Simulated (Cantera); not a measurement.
## Reactions in the system Cr-H-N-O

Source: NASA polynomial tables (part measured, part estimated), evaluated in Cantera. Values are per mole of reaction as written; species without (g) are pure solids or liquids, kept so even where they would boil at 1 bar.

N(g) + CrO3(g) + 3 H2O(g) = CrN + 6 OH(g)

```json
[
 {"T (K)": "300", "ΔH° (kJ)": "664.6", "ΔS° (J/K)": "154.0", "ΔG° (kJ)": "618.4", "log10 K": "-107.67"},
 {"T (K)": "973", "ΔH° (kJ)": "682.2", "ΔS° (J/K)": "189.2", "ΔG° (kJ)": "498.2", "log10 K": "-26.74"},
 {"T (K)": "998", "ΔH° (kJ)": "682.6", "ΔS° (J/K)": "189.5", "ΔG° (kJ)": "493.4", "log10 K": "-25.83"},
 {"T (K)": "1023", "ΔH° (kJ)": "682.9", "ΔS° (J/K)": "189.9", "ΔG° (kJ)": "488.7", "log10 K": "-24.95"},
 {"T (K)": "1048", "ΔH° (kJ)": "683.3", "ΔS° (J/K)": "190.2", "ΔG° (kJ)": "483.9", "log10 K": "-24.12"},
 {"T (K)": "1073", "ΔH° (kJ)": "683.6", "ΔS° (J/K)": "190.5", "ΔG° (kJ)": "479.2", "log10 K": "-23.33"},
 {"T (K)": "1098", "ΔH° (kJ)": "683.9", "ΔS° (J/K)": "190.8", "ΔG° (kJ)": "474.4", "log10 K": "-22.57"},
 {"T (K)": "1123", "ΔH° (kJ)": "684.2", "ΔS° (J/K)": "191.1", "ΔG° (kJ)": "469.6", "log10 K": "-21.84"},
 {"T (K)": "1148", "ΔH° (kJ)": "684.6", "ΔS° (J/K)": "191.4", "ΔG° (kJ)": "464.9", "log10 K": "-21.15"},
 {"T (K)": "1173", "ΔH° (kJ)": "684.9", "ΔS° (J/K)": "191.6", "ΔG° (kJ)": "460.1", "log10 K": "-20.49"},
 {"T (K)": "1198", "ΔH° (kJ)": "685.2", "ΔS° (J/K)": "191.9", "ΔG° (kJ)": "455.3", "log10 K": "-19.85"},
 {"T (K)": "1223", "ΔH° (kJ)": "685.5", "ΔS° (J/K)": "192.1", "ΔG° (kJ)": "450.5", "log10 K": "-19.24"}
]
```
